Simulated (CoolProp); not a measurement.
The fluid at 298.15 K and 0.171 MPa is throttled through a valve to 0.0458 MPa with no heat exchange. The same conditions are run with several fluids, on thermodynamics alone (safety and materials aside).

The numbers come from the reference Helmholtz-energy equation of state of each fluid (CF3OCH3 (HFE-143m): Akasaka 2012; R507A: Lemmon 2003; CH3F (R41): Lemmon 2006; R125: Lemmon 2005; sulfur hexafluoride: Guder 2009) in CoolProp. Blends and air are pseudo-pure fits.

Task: Rank CF3OCH3 (HFE-143m), R507A, CH3F (R41), R125, sulfur hexafluoride by temperature change (K), highest first.

Result: sulfur hexafluoride (-1.2), R125 (-1.8), R507A (-2.2), CH3F (R41) (-2.3), CF3OCH3 (HFE-143m) (-3.1)

```tsv
fluid	final density (kg/m³)
CF3OCH3 (HFE-143m)	1.89
R507A	1.85
CH3F (R41)	0.636
R125	2.25
sulfur hexafluoride	2.72
```
